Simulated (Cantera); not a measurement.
# Dilute partial oxidation

An isothermal, constant-pressure homogeneous reactor starts with C₂H₆ : O₂ : N₂ = 0.01 : 0.035 : 1 (molar parts), equivalence ratio 1.0, at 1275 K and 760 Torr.

Cantera simulation using GRI-Mech 3.0 (53 species, 325 reactions); the numbers are that mechanism's predictions, not measurements. The temperature is held fixed by assumption; the heat of reaction is taken as removed at once.

```json
[
 {"t (s)": "7.00e-6", "x C₂H₆": "0.00957", "x O₂": "0.0335", "x H₂O": "1.13e-9", "x C₂H₄": "4.21e-9", "x NO₂": "<1e-12", "x CO": "<1e-12"},
 {"t (s)": "2.74e-5", "x C₂H₆": "0.00957", "x O₂": "0.0335", "x H₂O": "4.62e-8", "x C₂H₄": "1.89e-7", "x NO₂": "<1e-12", "x CO": "4.60e-11"},
 {"t (s)": "0.000107", "x C₂H₆": "0.00955", "x O₂": "0.0335", "x H₂O": "2.50e-6", "x C₂H₄": "9.35e-6", "x NO₂": "<1e-12", "x CO": "9.14e-9"},
 {"t (s)": "0.000419", "x C₂H₆": "0.00860", "x O₂": "0.0331", "x H₂O": "0.000375", "x C₂H₄": "0.000840", "x NO₂": "<1e-12", "x CO": "1.82e-5"},
 {"t (s)": "0.00164", "x C₂H₆": "3.91e-5", "x O₂": "0.0161", "x H₂O": "0.0169", "x C₂H₄": "0.000864", "x NO₂": "6.69e-11", "x CO": "0.0136"},
 {"t (s)": "0.00642", "x C₂H₆": "<1e-12", "x O₂": "0.00123", "x H₂O": "0.0275", "x C₂H₄": "<1e-12", "x NO₂": "3.03e-10", "x CO": "0.00162"},
 {"t (s)": "0.0251", "x C₂H₆": "<1e-12", "x O₂": "0.000389", "x H₂O": "0.0282", "x C₂H₄": "<1e-12", "x NO₂": "3.74e-10", "x CO": "0.000453"},
 {"t (s)": "0.0982", "x C₂H₆": "<1e-12", "x O₂": "0.000164", "x H₂O": "0.0284", "x C₂H₄": "<1e-12", "x NO₂": "4.96e-10", "x CO": "0.000185"},
 {"t (s)": "0.384", "x C₂H₆": "<1e-12", "x O₂": "7.67e-5", "x H₂O": "0.0285", "x C₂H₄": "<1e-12", "x NO₂": "6.20e-10", "x CO": "8.60e-5"},
 {"t (s)": "1.50", "x C₂H₆": "<1e-12", "x O₂": "3.76e-5", "x H₂O": "0.0285", "x C₂H₄": "<1e-12", "x NO₂": "6.72e-10", "x CO": "4.26e-5"},
 {"t (s)": "5.88", "x C₂H₆": "<1e-12", "x O₂": "1.88e-5", "x H₂O": "0.0285", "x C₂H₄": "<1e-12", "x NO₂": "6.09e-10", "x CO": "2.20e-5"},
 {"t (s)": "23.0", "x C₂H₆": "<1e-12", "x O₂": "9.51e-6", "x H₂O": "0.0286", "x C₂H₄": "<1e-12", "x NO₂": "4.61e-10", "x CO": "1.18e-5"},
 {"t (s)": "90.0", "x C₂H₆": "<1e-12", "x O₂": "4.72e-6", "x H₂O": "0.0286", "x C₂H₄": "<1e-12", "x NO₂": "2.96e-10", "x CO": "6.61e-6"}
]
```
x: mole fraction; the columns are a selection and need not sum to one.

Equilibrium at this temperature and pressure: C₂H₆ <1e-12, O₂ 1.11e-6, H₂O 0.0286, C₂H₄ <1e-12, NO₂ 2.36e-11, CO 1.66e-6 (gas phase only).
